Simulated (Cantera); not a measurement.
A perfectly stirred reactor is fed with C₂H₆ : O₂ : N₂ = 1 : 2.69 : 19.9 (molar parts), equivalence ratio 1.3, at 4.30 bar; it is adiabatic with a 750 K inlet, and is followed from long to short residence time, starting on the burning branch (τ in s: 0.31, 0.1, 0.033, 0.011, 0.0034, 0.0011, 0.00035, 0.00011, 3.7e-05, 1.2e-05, 3.9e-06).

Detailed kinetics in Cantera: GRI-Mech 3.0 (53 species, 325 reactions).

x: mole fraction; the columns are a selection and need not sum to one.

```json
[
 {"τ (s)": "0.31", "T (K)": "1861", "x C₂H₆": "8.12e-7", "x O₂": "0.000102", "x O": "1.12e-7", "x C₂H₄": "3.61e-6", "x C₂H₂": "___", "x CO₂": "0.0403", "x CH₂": "9.33e-8"},
 {"τ (s)": "0.10", "T (K)": "1861", "x C₂H₆": "2.45e-6", "x O₂": "0.000250", "x O": "2.66e-7", "x C₂H₄": "1.06e-5", "x C₂H₂": "___", "x CO₂": "0.0406", "x CH₂": "2.39e-7"},
 {"τ (s)": "0.033", "T (K)": "1858", "x C₂H₆": "6.40e-6", "x O₂": "0.000526", "x O": "6.92e-7", "x C₂H₄": "2.54e-5", "x C₂H₂": "___", "x CO₂": "0.0406", "x CH₂": "5.78e-7"},
 {"τ (s)": "0.011", "T (K)": "1851", "x C₂H₆": "1.46e-5", "x O₂": "0.000964", "x O": "1.91e-6", "x C₂H₄": "5.07e-5", "x C₂H₂": "___", "x CO₂": "0.0400", "x CH₂": "1.34e-6"},
 {"τ (s)": "0.0034", "T (K)": "1839", "x C₂H₆": "3.22e-5", "x O₂": "0.00175", "x O": "5.83e-6", "x C₂H₄": "9.65e-5", "x C₂H₂": "0.00110", "x CO₂": "0.0387", "x CH₂": "3.11e-6"},
 {"τ (s)": "0.0011", "T (K)": "1815", "x C₂H₆": "7.39e-5", "x O₂": "0.00343", "x O": "1.61e-5", "x C₂H₄": "0.000191", "x C₂H₂": "0.00118", "x CO₂": "0.0364", "x CH₂": "6.37e-6"},
 {"τ (s)": "0.00035", "T (K)": "1736", "x C₂H₆": "0.000267", "x O₂": "0.00957", "x O": "3.62e-5", "x C₂H₄": "0.000601", "x C₂H₂": "___", "x CO₂": "0.0291", "x CH₂": "9.64e-6"},
 {"τ (s)": "0.00011", "T (K)": "750", "x C₂H₆": "0.0424", "x O₂": "0.114", "x O": "<1e-12", "x C₂H₄": "<1e-12", "x C₂H₂": "<1e-12", "x CO₂": "<1e-12", "x CH₂": "<1e-12"},
 {"τ (s)": "3.7e-5", "T (K)": "750", "x C₂H₆": "0.0424", "x O₂": "0.114", "x O": "<1e-12", "x C₂H₄": "<1e-12", "x C₂H₂": "<1e-12", "x CO₂": "<1e-12", "x CH₂": "<1e-12"},
 {"τ (s)": "1.2e-5", "T (K)": "750", "x C₂H₆": "0.0424", "x O₂": "0.114", "x O": "<1e-12", "x C₂H₄": "<1e-12", "x C₂H₂": "<1e-12", "x CO₂": "<1e-12", "x CH₂": "<1e-12"},
 {"τ (s)": "3.9e-6", "T (K)": "750", "x C₂H₆": "0.0424", "x O₂": "0.114", "x O": "<1e-12", "x C₂H₄": "<1e-12", "x C₂H₂": "<1e-12", "x CO₂": "<1e-12", "x CH₂": "<1e-12"}
]
```

Q: Some entries are withheld; supply them.

A: 
- 0.31, x C₂H₂: 0.000264
- 0.10, x C₂H₂: 0.000529
- 0.033, x C₂H₂: 0.000795
- 0.011, x C₂H₂: 0.000988
- 0.00035, x C₂H₂: 0.00137
